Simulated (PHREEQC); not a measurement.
**Phosphoric acid bath**

Dissolve 0.0048 mol KH2PO4, 0.0038 mol HF and 9.1e-06 mol H4SiO4 per kg of water at 25 °C. Closed to the air; pH follows from the charge balance.

Computed with PHREEQC (ion-association model, phreeqc.dat).

Task: Give the saturation index SI = log(IAP/K) of SiO2(a) (SiO2), Chalcedony (SiO2), Quartz (SiO2), before anything precipitates. Which could form?

Result: SiO2(a) -3.62; Chalcedony -2.78; Quartz -2.35. All of them are undersaturated. (pH 3.01.)

SiF6-2 is the database's only silicon fluoride.
